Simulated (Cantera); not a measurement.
Source: NASA polynomial tables (part measured, part estimated), evaluated in Cantera. Values are per mole of reaction as written; species without (g) are pure solids or liquids, kept so even where they would boil at 1 bar.

9 S2(g) + 2 O3(g) + 6 K2CO3 = 6 K2SO4 + 6 CS2(g)

```json
[
 {"T (K)": "500", "ΔH° (kJ)": "-2458.8", "ΔS° (J/K)": "-975.1", "ΔG° (kJ)": "-1971.3", "log10 K": "205.93", "condensed phases": "K2CO3(s), K2SO4(s)"},
 {"T (K)": "600", "ΔH° (kJ)": "-2455.5", "ΔS° (J/K)": "-969.2", "ΔG° (kJ)": "-1874.0", "log10 K": "163.15", "condensed phases": "K2CO3(s), K2SO4(s)"},
 {"T (K)": "700", "ΔH° (kJ)": "[?]", "ΔS° (J/K)": "[?]", "ΔG° (kJ)": "[?]", "log10 K": "[?]", "condensed phases": "K2CO3(s), K2SO4(s)"},
 {"T (K)": "800", "ΔH° (kJ)": "[?]", "ΔS° (J/K)": "[?]", "ΔG° (kJ)": "[?]", "log10 K": "[?]", "condensed phases": "K2CO3(s), K2SO4(s)"},
 {"T (K)": "900", "ΔH° (kJ)": "-2389.0", "ΔS° (J/K)": "-888.3", "ΔG° (kJ)": "-1589.5", "log10 K": "92.25", "condensed phases": "K2CO3(s), K2SO4(s)"},
 {"T (K)": "1000", "ΔH° (kJ)": "-2393.6", "ΔS° (J/K)": "-893.1", "ΔG° (kJ)": "-1500.5", "log10 K": "78.37", "condensed phases": "K2CO3(s), K2SO4(s)"},
 {"T (K)": "1100", "ΔH° (kJ)": "-2398.9", "ΔS° (J/K)": "-898.2", "ΔG° (kJ)": "-1410.9", "log10 K": "67.00", "condensed phases": "K2CO3(s), K2SO4(s)"},
 {"T (K)": "1200", "ΔH° (kJ)": "-2571.4", "ΔS° (J/K)": "-1045.2", "ΔG° (kJ)": "-1317.1", "log10 K": "57.33", "condensed phases": "K2CO3(l), K2SO4(s)"},
 {"T (K)": "1300", "ΔH° (kJ)": "[?]", "ΔS° (J/K)": "[?]", "ΔG° (kJ)": "[?]", "log10 K": "[?]", "condensed phases": "K2CO3(l), K2SO4(s)"}
]
```

Task: Some entries are withheld; supply them.

Result: 
- 700, ΔH° (kJ): -2450.7
- 700, ΔS° (J/K): -961.8
- 700, ΔG° (kJ): -1777.5
- 700, log10 K: 132.63
- 800, ΔH° (kJ): -2443.4
- 800, ΔS° (J/K): -952.1
- 800, ΔG° (kJ): -1681.8
- 800, log10 K: 109.81
- 1300, ΔH° (kJ): -2576.5
- 1300, ΔS° (J/K): -1049.3
- 1300, ΔG° (kJ): -1212.3
- 1300, log10 K: 48.71
